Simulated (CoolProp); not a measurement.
A single-stage vapour-compression cycle with the fluid: evaporating at 276.15 K (dew point), condensing at 320.15 K (bubble point), superheat 0 K, subcooling 0 K, compressor efficiency 0.6, no pressure losses. The same conditions are run with several fluids, on thermodynamics alone (safety and materials aside).

Computed with CoolProp (reference Helmholtz-energy equation of state of each fluid (R236FA: Pan 2012; R142b: Lemmon 2006; R1234yf: Lemmon 2022; R115: Lemmon 2016; R245ca: Zhou 2016; dimethyl ether: Wu 2011)).

```json
[
 {"fluid": "R236FA", "cooling COP": "?", "pressure ratio": "4.40", "discharge temperature (K)": "326.5", "refrigerating effect (kJ/kg)": "102", "volumetric capacity (kJ/m³)": "872"},
 {"fluid": "R142b", "cooling COP": "3.10", "pressure ratio": "3.91", "discharge temperature (K)": "342.9", "refrigerating effect (kJ/kg)": "158", "volumetric capacity (kJ/m³)": "1190"},
 {"fluid": "R1234yf", "cooling COP": "2.72", "pressure ratio": "3.47", "discharge temperature (K)": "329.6", "refrigerating effect (kJ/kg)": "100.0", "volumetric capacity (kJ/m³)": "?"},
 {"fluid": "R115", "cooling COP": "2.43", "pressure ratio": "?", "discharge temperature (K)": "324.3", "refrigerating effect (kJ/kg)": "57.9", "volumetric capacity (kJ/m³)": "2170"},
 {"fluid": "R245ca", "cooling COP": "3.11", "pressure ratio": "5.57", "discharge temperature (K)": "334.9", "refrigerating effect (kJ/kg)": "156", "volumetric capacity (kJ/m³)": "365"},
 {"fluid": "dimethyl ether", "cooling COP": "3.12", "pressure ratio": "3.59", "discharge temperature (K)": "353.7", "refrigerating effect (kJ/kg)": "323", "volumetric capacity (kJ/m³)": "2080"}
]
```

What belongs in the gaps?


- R236FA, cooling COP: 2.89
- R1234yf, volumetric capacity (kJ/m³): 1940
- R115, pressure ratio: 3.19
